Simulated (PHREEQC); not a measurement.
Part of a PHREEQC output (ion-association model, phreeqc.dat) (species under 1e-09 mol/kgw left out):

```
Initial solution 1.

-----------------------------Solution composition------------------------------

	Elements           Molality       Moles

	Mn(2)             3.600e-03   3.600e-03
	Na                8.400e-04   8.400e-04
	S(6)              2.802e-02   2.802e-02
	Zn                2.400e-02   2.400e-02

----------------------------Description of solution----------------------------

                                       pH  =   5.124      Charge balance
                                       pe  =   4.000
    Specific Conductance (µS/cm,  78°C)  = 6991
                        Density (g/cm³)  =   0.97734
                               Volume (L)  =   1.02777
                        Activity of water  =   0.999
                 Ionic strength (mol/kgw)  =   6.098e-02
                       Mass of water (kg)  =   1.000e+00
                 Total alkalinity (eq/kg)  =   1.906e-15
                       Temperature (°C)  =  78.00
                  Electrical balance (eq)  =  -2.646e-12
 Percent error, 100*(Cat-|An|)/(Cat+|An|)  =  -0.00
                               Iterations  =  10
                                  Total H  = 1.110125e+02
                                  Total O  = 5.561833e+01

----------------------------Distribution of species----------------------------

                                               Log       Log       Log    mole V
   Species          Molality    Activity  Molality  Activity     Gamma  cm³/mol

   H+              9.042e-06   7.518e-06    -5.044    -5.124    -0.080      0.00
   OH-             4.022e-08   3.132e-08    -7.396    -7.504    -0.109     -4.16
   H2O             5.551e+01   9.993e-01     1.744    -0.000     0.000     18.52
Mn(2)         3.600e-03
   MnSO4           1.809e-03   1.834e-03    -2.743    -2.736     0.006      9.21
   Mn+2            1.791e-03   7.566e-04    -2.747    -3.121    -0.374    -19.24
   MnOH+           1.272e-07   1.013e-07    -6.895    -6.994    -0.099     (0)
Na            8.400e-04
   Na+             8.090e-04   6.430e-04    -3.092    -3.192    -0.100      0.34
   NaSO4-          3.096e-05   2.477e-05    -4.509    -4.606    -0.097     11.59
S(6)          2.802e-02
   SO4-2           1.447e-02   5.778e-03    -1.840    -2.238    -0.399     16.47
   ZnSO4           9.968e-03   1.011e-02    -2.001    -1.995     0.006     16.89
   MnSO4           1.809e-03   1.834e-03    -2.743    -2.736     0.006      9.21
   Zn(SO4)2-2      8.605e-04   3.358e-04    -3.065    -3.474    -0.409     13.33
   NaSO4-          3.096e-05   2.477e-05    -4.509    -4.606    -0.097     11.59
   HSO4-           2.068e-05   1.635e-05    -4.684    -4.787    -0.102     41.62
Zn            2.400e-02
   Zn+2            1.314e-02   5.277e-03    -1.881    -2.278    -0.396    -27.65
   ZnSO4           9.968e-03   1.011e-02    -2.001    -1.995     0.006     16.89
   Zn(SO4)2-2      8.605e-04   3.358e-04    -3.065    -3.474    -0.409     13.33
   ZnOH+           2.956e-05   2.336e-05    -4.529    -4.632    -0.102     (0)
   Zn(OH)2         1.157e-09   1.174e-09    -8.936    -8.930     0.006     (0)

------------------------------Saturation indices-------------------------------

  Phase               SI** log IAP   log K(351 K,   1 atm)

  H2(g)           -18.46    -21.59   -3.13  H2
  H2O(g)           -0.37     -0.00    0.37  H2O
  Hausmannite     -10.27     39.63   49.90  Mn3O4
  Manganite        -9.09     16.25   25.34  MnOOH
  O2(g)           -31.57    -34.67   -3.10  O2
  Pyrochroite      -8.07      7.13   15.20  Mn(OH)2
  Pyrolusite       -8.80     25.37   34.18  MnO2:H2O
  Zn(OH)2(e)       -3.53      7.97   11.50  Zn(OH)2

**For a gas, SI = log10(fugacity). Fugacity = pressure * phi / 1 atm.
  For ideal gases, phi = 1.
```

Q: What share of the S does its main species hold, and what mean charge does dissolved S carry?

A: SO4-2 holds 52 % of the S; over all its species the charge per S is -1.10.

No solid was allowed to form. Away from 25 °C the constants follow the database's enthalpies or fits; those with neither stay at their 25 °C values. Rows of some solids may be left out of the saturation table. The pe isn't typed and stays at its default of 4, so the indices of metals, sulfur and redox gases mean little. The printed conductance leaves out ions that have no diffusion coefficient in the database. Solids whose constants lack an enthalpy keep their 25 °C log K in the table.
